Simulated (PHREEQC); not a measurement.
PHREEQC input (ion-association model, wateq4f.dat):

```
SOLUTION 1
  temp 25
  units mol/kgw
  pH 7 charge
  Cl 0.319
  Mg 0.0095
  Ca 0.015
  Na 0.27
END
```

Output (species under 1e-12 mol/kgw left out):

```
Initial solution 1.

-----------------------------Solution composition------------------------------

	Elements           Molality       Moles

	Ca                1.500e-02   1.500e-02
	Cl                3.190e-01   3.190e-01
	Mg                9.500e-03   9.500e-03
	Na                2.700e-01   2.700e-01

----------------------------Description of solution----------------------------

                                       pH  =   6.815      Charge balance
                                       pe  =   4.000
                        Activity of water  =   0.990
                 Ionic strength (mol/kgw)  =   3.435e-01
                       Mass of water (kg)  =   1.000e+00
                 Total alkalinity (eq/kg)  =   1.050e-17
                       Temperature (°C)  =  25.00
                  Electrical balance (eq)  =  -2.215e-11
 Percent error, 100*(Cat-|An|)/(Cat+|An|)  =  -0.00
                               Iterations  =   4
                                  Total H  = 1.110124e+02
                                  Total O  = 5.550622e+01

----------------------------Distribution of species----------------------------

                                               Log       Log       Log    mole V
   Species          Molality    Activity  Molality  Activity     Gamma  cm³/mol

   H+              1.969e-07   1.531e-07    -6.706    -6.815    -0.109      0.00
   OH-             9.763e-08   6.471e-08    -7.010    -7.189    -0.179     (0)
   H2O             5.551e+01   9.896e-01     1.744    -0.005     0.000     18.07
Ca            1.500e-02
   Ca+2            1.500e-02   4.203e-03    -1.824    -2.376    -0.553     (0)
   CaOH+           6.205e-09   4.509e-09    -8.207    -8.346    -0.139     (0)
Cl            3.190e-01
   Cl-             3.190e-01   2.140e-01    -0.496    -0.670    -0.173     (0)
Mg            9.500e-03
   Mg+2            9.500e-03   2.922e-03    -2.022    -2.534    -0.512     (0)
   MgOH+           9.310e-08   6.858e-08    -7.031    -7.164    -0.133     (0)
Na            2.700e-01
   Na+             2.700e-01   1.942e-01    -0.569    -0.712    -0.143     (0)

------------------------------Saturation indices-------------------------------

  Phase               SI** log IAP   log K(298 K,   1 atm)

  Brucite          -5.75     11.09   16.84  Mg(OH)2
  H2(g)           -21.63    -24.78   -3.15  H2
  H2O(g)           -1.51     -0.00    1.51  H2O
  Halite           -2.96     -1.38    1.58  NaCl
  O2(g)           -39.94    -42.83   -2.89  O2
  Portlandite     -11.56     11.24   22.80  Ca(OH)2

**For a gas, SI = log10(fugacity). Fugacity = pressure * phi / 1 atm.
  For ideal gases, phi = 1.
```

Precipitation was switched off in this run. Rows of some solids may be left out of the saturation table. The pe isn't typed and stays at its default of 4, so the indices of metals, sulfur and redox gases mean little.
